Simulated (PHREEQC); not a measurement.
Predominance of Cd at 25 °C: total Cd 0.0002 mol/kgw, in an inert sodium salt; pH is set by adding NaOH or an inert acid, and the ionic strength runs from 0.0021 to 0.53 mol/kgw over the map. No CO2 enters from the air. The second axis is log10 of total C(4) in mol/kgw; Cd is present as Cd, under 0.21 atm of O2. Only these solids could form: Cd(OH)2, Otavite.  Each point names the form that holds most of the Cd.

Model: ion-association model, wateq4f.dat, run in PHREEQC.

```
log total C(4) | pH from 1 to 13 in steps of 1
    -1 | A  A  A  A  A  C  C  C  C  C  C  B  B
 -1.42 | A  A  A  A  A  C  C  C  C  C  C  B  B
 -1.83 | A  A  A  A  A  C  C  C  C  C  C  B  B
 -2.25 | A  A  A  A  A  C  C  C  C  C  C  B  B
 -2.67 | A  A  A  A  A  C  C  C  C  C  C  B  B
 -3.08 | A  A  A  A  A  A  C  C  C  C  C  B  B
  -3.5 | A  A  A  A  A  A  C  C  C  C  B  B  B
 -3.92 | A  A  A  A  A  A  A  C  C  C  B  B  B
 -4.33 | A  A  A  A  A  A  A  A  B  B  B  B  B
 -4.75 | A  A  A  A  A  A  A  A  B  B  B  B  B
 -5.17 | A  A  A  A  A  A  A  A  B  B  B  B  B
 -5.58 | A  A  A  A  A  A  A  A  B  B  B  B  B
    -6 | A  A  A  A  A  A  A  A  B  B  B  B  B
```

Key: A = Cd+2, B = Cd(OH)2 (solid), C = Otavite (solid).

Phases and species missing from the database can't appear, and slow reactions may keep a real system off this map.
